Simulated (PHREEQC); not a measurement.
Part of a PHREEQC output (ion-association model, wateq4f.dat) (species under 1e-09 mol/kgw left out):

```
Initial solution 1.

-----------------------------Solution composition------------------------------

	Elements           Molality       Moles

	K                 3.200e-03   3.200e-03
	P                 3.200e-03   3.200e-03
	S(6)              9.200e-03   9.200e-03
	Si                6.500e-06   6.500e-06

----------------------------Description of solution----------------------------

                                       pH  =   1.949      Charge balance
                                       pe  =   4.000
                        Activity of water  =   1.000
                 Ionic strength (mol/kgw)  =   2.111e-02
                       Mass of water (kg)  =   1.000e+00
                 Total alkalinity (eq/kg)  =  -1.840e-02
                       Temperature (°C)  =  25.00
                  Electrical balance (eq)  =   1.908e-17
 Percent error, 100*(Cat-|An|)/(Cat+|An|)  =   0.00
                               Iterations  =  11
                                  Total H  = 1.110373e+02
                                  Total O  = 5.555584e+01

----------------------------Distribution of species----------------------------

                                               Log       Log       Log    mole V
   Species          Molality    Activity  Molality  Activity     Gamma  cm³/mol

   H+              1.268e-02   1.125e-02    -1.897    -1.949    -0.052      0.00
   H2O             5.551e+01   9.995e-01     1.744    -0.000     0.000     18.07
K             3.200e-03
   K+              3.134e-03   2.709e-03    -2.504    -2.567    -0.063     (0)
   KSO4-           6.644e-05   5.802e-05    -4.178    -4.236    -0.059     (0)
P             3.200e-03
   H3PO4           1.888e-03   1.897e-03    -2.724    -2.722     0.002     (0)
   H2PO4-          1.312e-03   1.145e-03    -2.882    -2.941    -0.059     (0)
   HPO4-2          1.097e-08   6.322e-09    -7.960    -8.199    -0.239     (0)
S(6)          9.200e-03
   SO4-2           5.298e-03   3.048e-03    -2.276    -2.516    -0.240     (0)
   HSO4-           3.836e-03   3.333e-03    -2.416    -2.477    -0.061     (0)
   KSO4-           6.644e-05   5.802e-05    -4.178    -4.236    -0.059     (0)
Si            6.500e-06
   H4SiO4          6.500e-06   6.532e-06    -5.187    -5.185     0.002     (0)

------------------------------Saturation indices-------------------------------

  Phase               SI** log IAP   log K(298 K,   1 atm)

  Chalcedony       -1.63     -5.18   -3.55  SiO2
  Cristobalite     -1.60     -5.18   -3.59  SiO2
  H2(g)           -11.90    -15.05   -3.15  H2
  H2O(g)           -1.51     -0.00    1.51  H2O
  O2(g)           -59.39    -62.29   -2.89  O2
  Quartz           -1.20     -5.18   -3.98  SiO2
  Silicagel        -2.17     -5.18   -3.02  SiO2
  SiO2(a)          -2.47     -5.18   -2.71  SiO2

**For a gas, SI = log10(fugacity). Fugacity = pressure * phi / 1 atm.
  For ideal gases, phi = 1.
```

**Question.** What share of the S does its main species hold, and what mean charge does dissolved S carry?

**Answer.** SO4-2 holds 58 % of the S; over all its species the charge per S is -1.58.

This is a speciation only: nothing precipitates in the calculation. Complexes and solids missing from the database can't appear. H3PO4, which wateq4f.dat lacks, is added to it with the constant of phreeqc.dat. Rows of some solids may be left out of the saturation table. The pe isn't typed and stays at its default of 4, so the indices of metals, sulfur and redox gases mean little.
